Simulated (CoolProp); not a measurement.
CHF3 (R23) at 453.81 K and 1.54 MPa is throttled through a valve to 0.655 MPa with no heat exchange. Each further row changes one setting.

Model: reference Helmholtz-energy equation of state, Penoncello 2003, in CoolProp.

```tsv
case	temperature change (K)	final density (kg/m³)
as stated	?	?
outlet pressure 0.197 MPa	?	?
outlet pressure 0.852 MPa	?	?
```

Some entries are withheld; supply them.


- as stated, temperature change (K): -3.5
- as stated, final density (kg/m³): 12.4
- outlet pressure 0.197 MPa, temperature change (K): -5.4
- outlet pressure 0.197 MPa, final density (kg/m³): 3.71
- outlet pressure 0.852 MPa, temperature change (K): -2.7
- outlet pressure 0.852 MPa, final density (kg/m³): 16.1
